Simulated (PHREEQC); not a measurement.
**Sulfide liquor: speciation**

Dissolve 0.005 mol NaHS and 0.00062 mol MnCl2 per kg of water at 25 °C. Closed to the air; pH follows from the charge balance.

Computed with PHREEQC (ion-association model, wateq4f.dat).

Give the saturation index SI = log(IAP/K) of Pyrochroite (Mn(OH)2), MnS(Green) (MnS), before anything precipitates. Which could form?

Pyrochroite -0.34; MnS(Green) -0.40. All of them are undersaturated. (pH 9.11.)
